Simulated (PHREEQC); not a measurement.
Make-up at 45 °C: 0.0048 mol/kgw CaCl2, 0.028 mol/kgw Na2SO4 and 0.0032 mol/kgw MgSO4. Closed to the air; pH follows from the charge balance.

All values are PHREEQC results (Pitzer model, pitzer.dat), not measurements.

### Question
Give the saturation index SI = log(IAP/K) of Thenardite (Na2SO4), Kieserite (MgSO4:H2O), Hexahydrite (MgSO4:6H2O), before anything precipitates. Which could form?

### Answer
Thenardite -4.38; Kieserite -4.48; Hexahydrite -3.51. All of them are undersaturated.

Constants without temperature data keep their 25 °C values here.

A positive SI says that a solid can form, not how fast.
